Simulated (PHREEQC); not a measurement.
0.66 g of hydrous ferric oxide (600 m²/g; 0.2 weak and 0.005 strong sites per Fe, Dzombak-Morel constants, diffuse double layer) in 1 kg of water with 0.005 mol/kgw of an inert sodium salt and 2.3 mmol/kgw CaCl2, at 25 °C; the pH is set by adding NaOH or the inert anion's acid. O2 is buffered at 0.21 atm. No CO2 enters from the air. No solid was allowed to form.

Base run: PHREEQC, ion-association model, wateq4f.dat. Each further column changes one thing. The table gives surface potential ψ (mV).

```tsv
pH	base	background salt from 0.005 to 0.0005 mol/kgw	oxide from 0.66 to 3.3 g/kgw	0.00055 mol/kgw Na2HAsO4 added
4	182	188	180	142
5	150	…	150	105
5.5	131	134	…	…
6.5	86	88	86	…
7	62	…	62	2
8	19	19	17	-47
9	6	7	-13	-63
9.5	4	6	…	-63
10.5	3	4	-84	-63
11	2	3	-106	-61
12	-1	0	…	-53
```

Q: Fill in the missing entries.

A: 
- 5, background salt from 0.005 to 0.0005 mol/kgw: 155
- 5.5, oxide from 0.66 to 3.3 g/kgw: 130
- 5.5, 0.00055 mol/kgw Na2HAsO4 added: 81
- 6.5, 0.00055 mol/kgw Na2HAsO4 added: 29
- 7, background salt from 0.005 to 0.0005 mol/kgw: 63
- 9.5, oxide from 0.66 to 3.3 g/kgw: -34
- 12, oxide from 0.66 to 3.3 g/kgw: -130

 In at least one series the solution becomes supersaturated in solids that the run did not let form, among them Ca3(AsO4)2:4w. The database has no arsenate complexes of Ca.
